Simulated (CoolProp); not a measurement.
The fluid at 446.41 K and 0.528 MPa is throttled through a valve to 0.226 MPa with no heat exchange. The same conditions are run with several fluids, on thermodynamics alone (safety and materials aside).

Model: reference Helmholtz-energy equation of state of each fluid (R507A: Lemmon 2003; ethane: Bücker 2006; 1-butene: Lemmon 2005; dimethyl ether: Wu 2011; R123: Younglove 1994), in CoolProp. Blends and air are pseudo-pure fits.

```csv
fluid,temperature change (K),final density (kg/m³)
R507A,…,…
ethane,-1.1,…
1-butene,…,…
dimethyl ether,…,2.85
R123,…,…
```

Question: What belongs in the gaps?

Answer: 
- R507A, temperature change (K): -1.5
- R507A, final density (kg/m³): 6.09
- ethane, final density (kg/m³): 1.84
- 1-butene, temperature change (K): -2.3
- 1-butene, final density (kg/m³): 3.49
- dimethyl ether, temperature change (K): -2.0
- R123, temperature change (K): -3.4
- R123, final density (kg/m³): 9.61
